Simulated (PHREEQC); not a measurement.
Polishing slurry liquid (model solution)

Consider water at 20 °C with 0.035 mmol/kgw K2CO3, 0.1 mmol/kgw Al(NO3)3 and 0.033 mmol/kgw CuSO4. Closed to the air; pH follows from the charge balance.

Equilibrium calculation in PHREEQC: ion-association model, phreeqc.dat.

### Question
Give the saturation index SI = log(IAP/K) of Al(OH)3(a) (Al(OH)3), Gibbsite (Al(OH)3), before anything precipitates. Which could form?

### Answer
Al(OH)3(a) -0.28; Gibbsite +2.46. Supersaturated: Gibbsite. (pH 5.11.)

A positive SI says that a solid can form, not how fast.
